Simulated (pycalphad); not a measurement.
Computed with pycalphad from the COST 507 light-alloy database (1999), at 1 atm. The database dates from 1999; later assessments differ in places, in temperatures and in the compounds included. Phase fractions are per mole of atoms.

**Question.** Give the equilibrium state of Ti-17.83Si (wt.%) at 1700 K.

**Answer.** 
```
T = 1700.00 K, P = 101325 Pa, N = 1 mol of atoms
G = -143137 J/mol, H = -1085 J/mol, S = 83.56 J/(mol K)  (SER reference)
chemical potentials (J/mol): Ti -101056, Si -256912
phase             fraction      x(Ti)      x(Si)
SI3TI5              0.5733     0.6404     0.3596
LIQUID              0.4267     0.8504     0.1496
```

**Question.** Give the equilibrium state of Ti-17.83Si (wt.%) at 1250 K.

**Answer.** 
```
T = 1250.00 K, P = 101325 Pa, N = 1 mol of atoms
G = -109728 J/mol, H = -25932 J/mol, S = 67.04 J/(mol K)  (SER reference)
chemical potentials (J/mol): Ti -63877, Si -233696
phase             fraction      x(Ti)      x(Si)
SITI3               0.8274     0.7500     0.2500
SI3TI5              0.1726     0.6341     0.3659
```

Database names, with the compositions (at.%) that they take in these runs: SI3TI5: Ti 63 Si 36; SITI3: Ti 75 Si 25.
